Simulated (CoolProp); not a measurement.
The fluid at 431.86 K and 7.36 MPa (supercritical) is heated at constant pressure to 466.2 K. The same conditions are run with several fluids, on thermodynamics alone (safety and materials aside).

The numbers come from the reference Helmholtz-energy equation of state of each fluid (R143a: Lemmon and Jacobsen 2000; propyne: Polt 1992; 1-butene: Lemmon 2005) in CoolProp. The equations of Platzer and Polt are older, rougher fits.

| fluid | heat (kJ/kg) | final density (kg/m³) |
|---|---|---|
| R143a | ___ | ___ |
| propyne | ___ | ___ |
| 1-butene | 144 | 245 |

What belongs in the gaps?


- R143a, heat (kJ/kg): 54.8
- R143a, final density (kg/m³): 207
- propyne, heat (kJ/kg): 129
- propyne, final density (kg/m³): 112
